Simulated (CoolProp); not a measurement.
A single-stage vapour-compression cycle with the fluid: evaporating at 275.15 K (dew point), condensing at 328.15 K (bubble point), superheat 5 K, subcooling 8 K, compressor efficiency 0.65, no pressure losses. The same conditions are run with several fluids, on thermodynamics alone (safety and materials aside).

The numbers come from the reference Helmholtz-energy equation of state of each fluid (neopentane: Lemmon 2006; n-pentane: Thol 2019; sulfur dioxide: Gao 2016; R115: Lemmon 2016; fluoroethane (R161): Wu 2012; acetone: Lemmon 2006) in CoolProp.

| fluid | cooling COP | pressure ratio | discharge temperature (K) | refrigerating effect (kJ/kg) | volumetric capacity (kJ/m³) |
|---|---|---|---|---|---|
| neopentane | 2.76 | 5.29 | [?] | 225 | 554 |
| n-pentane | 2.89 | [?] | 341.4 | [?] | 242 |
| sulfur dioxide | 2.84 | [?] | [?] | 319 | 1540 |
| R115 | 2.30 | 3.94 | 335.5 | 61.4 | 2170 |
| fluoroethane (R161) | 2.72 | [?] | 372.1 | 279 | 2970 |
| acetone | 3.02 | [?] | 392.4 | 467 | 122 |

**Question.** What belongs in the gaps?

**Answer.** 
- neopentane, discharge temperature (K): 333.5
- n-pentane, pressure ratio: 6.93
- n-pentane, refrigerating effect (kJ/kg): 287
- sulfur dioxide, pressure ratio: 5.72
- sulfur dioxide, discharge temperature (K): 453.9
- fluoroethane (R161), pressure ratio: 4.16
- acetone, pressure ratio: 9.45
